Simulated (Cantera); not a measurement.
Charge: 1 mol C₆H₆, 4.4 mol H₂, 15 mol N₂, equilibrated at 2323.15 K and 8.50 mbar.

Cantera equilibrium calculation (NASA polynomials, part measured and part estimated; ideal gas, pure solids and liquids). Candidate condensed phases: C, C₆H₆, C₇H₈, C₈H₁₈; 92 gas species. Rates play no part.

Base state: N₂ 0.638, H₂ 0.277, H 0.0623, HCN 0.0185, HNC 0.00174, C₂H₂ (acetylene) 0.00134, CN 0.000184, C₂N₂ 1.58e-5 (mole fractions); condensed: C(graphite).

**Question.** What changes in the equilibrium state with this change: C₆H₆ replaced by acetone?

**Answer.** 
```csv
species,before,after
N₂,0.638,0.612
H₂,0.277,0.265
H,0.0623,0.0609
CO,0,0.0414
HCN,0.0185,0.0177
C₂H₂ (acetylene),0.00134,0.00128
HNC,0.00174,0.00167
C₂N₂,1.58e-5,1.52e-5
C₂H,1.44e-5,1.41e-5
CN,0.000184,0.000180
"C(graphite), mol",5.46,1.46
```
The feed counts by its element totals alone. Further candidate phases: H₂O.
